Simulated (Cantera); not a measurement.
A perfectly stirred reactor is fed with 6.18 % C2H6, 19.7 % O2, 74.2 % N2, equivalence ratio 1.1, at 1.00 bar; it is adiabatic with a 798 K inlet, and is followed from long to short residence time, starting on the burning branch (τ in s: 0.16, 0.064, 0.026, 0.011, 0.0045, 0.0019, 0.00076, 0.00031, 0.00013, 5.3e-05, 2.2e-05, 9.1e-06, 3.7e-06).

Model: GRI-Mech 3.0 (53 species, 325 reactions), integrated in Cantera.

Problem. Predict: blow-out, bracketed by the residence times tried; x(C2H6) at τ = 0.160 s; x(O2) at τ = 0.160 s; x(H2) at τ = 0.160 s; x(HO2) at τ = 0.160 s; x(O) at τ = 0.160 s; x(C2H6) at τ = 0.760 ms; x(O2) at τ = 0.760 ms; x(H2) at τ = 0.760 ms; x(HO2) at τ = 0.760 ms; x(O) at τ = 0.760 ms.

Solution. 
```
Property                                                                      Result
------------------------------------------------  ----------------------------------
blow-out, bracketed by the residence times tried  burning at 53.0 µs, out at 22.0 µs
x(C2H6) at τ = 0.160 s                                                       4.79e-8
x(O2) at τ = 0.160 s                                                         0.00505
x(H2) at τ = 0.160 s                                                          0.0133
x(HO2) at τ = 0.160 s                                                        1.08e-6
x(O) at τ = 0.160 s                                                          0.00105
x(C2H6) at τ = 0.760 ms                                                      9.24e-6
x(O2) at τ = 0.760 ms                                                         0.0135
x(H2) at τ = 0.760 ms                                                         0.0188
x(HO2) at τ = 0.760 ms                                                       2.77e-6
x(O) at τ = 0.760 ms                                                         0.00385
```
